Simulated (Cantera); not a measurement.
A perfectly stirred reactor is fed with CH4 : H2O : H2 = 1 : 0.98 : 0.87 (molar parts), at 100.0 Torr; it is held at 1725 K, and followed from long to short residence time.

Computed with Cantera and GRI-Mech 3.0 (53 species, 325 reactions).

x: mole fraction; the columns are a selection and need not sum to one.

```
τ (s)    x CH4  x H2O   x H2     x OH  x CH2CO    x H2O2
------  ------  -----  -----  -------  -------  --------
0.82    0.0398  0.181  0.640  5.78e-6  2.76e-5    <1e-12
0.30    0.0627  0.226  0.591  7.05e-6  3.97e-5  1.06e-12
0.11    0.0995  0.261  0.540  7.77e-6  4.55e-5  1.29e-12
0.041        ?  0.287      ?  8.09e-6        ?  1.39e-12
0.015    0.218  0.309  0.422  8.25e-6  2.95e-5  1.45e-12
0.0056       ?  0.326      ?  8.22e-6        ?  1.44e-12
0.0021   0.321  0.338  0.328  7.59e-6  3.44e-6  1.23e-12
```

### Question
What belongs in the gaps?

### Answer

- 0.041, x CH4: 0.152
- 0.041, x H2: 0.484
- 0.041, x CH2CO: 4.16e-5
- 0.0056, x CH4: 0.279
- 0.0056, x H2: 0.366
- 0.0056, x CH2CO: 1.42e-5
